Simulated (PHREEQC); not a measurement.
**Nickel, zinc or cadmium bath: an equilibrium model**

Solution (20 °C): 0.026 mol/kgw ZnCl2 and 0.0023 mol/kgw FeSO4. Closed to the air; pH follows from the charge balance.

Computed with PHREEQC (ion-association model, phreeqc.dat).

Task: Give the saturation index SI = log(IAP/K) of Zn(OH)2(e) (Zn(OH)2), Melanterite (FeSO4:7H2O), before anything precipitates. Which could form?

Result: Zn(OH)2(e) -2.76; Melanterite -4.09. All of them are undersaturated. (pH 5.38.)
